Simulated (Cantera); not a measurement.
Input: 1 mol CH3Cl, 0.62 mol H2, equilibrated at 2498 K and 2.20 mbar.

These are equilibrium values from Cantera (NASA tables, ideal gas, pure condensed phases), not measurements of a reactor. Candidate condensed phases: C, C6H6, C7H8, C8H18; 91 gas species. Equilibrium is a limit: real reactors are often held back by kinetics, nucleation or transport.

Base state: H2 0.373, H 0.324, HCl 0.184, Cl 0.113, C2H2 (acetylene) 0.00400, C2H 0.000249, C3 0.000219, C 7.36e-5 (mole fractions); condensed: C(graphite).

Q: What changes in the equilibrium state with this change: temperature from 2498 K to 1823 K?

A: 
```
species             before    after
----------------  --------  -------
H2                   0.373    0.613
HCl                  0.184    0.376
H                    0.324  0.00723
Cl                   0.113  0.00339
C3                0.000219    <1e-9
C                  7.36e-5    <1e-9
C2                 2.02e-5    <1e-9
C2H               0.000249  1.47e-8
C(graphite), mol     0.968    0.999
```

Q: What changes in the equilibrium state with this change: CH3Cl replaced by CHF3?

A: 
```
species            before    after
----------------  -------  -------
HF                      0    0.753
F                       0    0.225
CF2                     0   0.0128
H2                  0.373  1.37e-5
H                   0.324  0.00196
HCl                 0.184        0
Cl                  0.113        0
CF                      0  0.00730
C2H2 (acetylene)  0.00400  1.46e-7
C2HCl             2.26e-5        0
C(graphite), mol    0.968    0.938
```

Q: What changes in the equilibrium state with this change: temperature from 2498 K to 1025 K?

A: 
```
species             before    after
----------------  --------  -------
H2                   0.373    0.618
HCl                  0.184    0.382
CH4                4.61e-8  6.18e-5
H                    0.324  7.30e-8
Cl                   0.113  4.15e-8
C2H2 (acetylene)   0.00400  1.36e-9
C2H               0.000249    <1e-9
C(graphite), mol     0.968    1.000
```
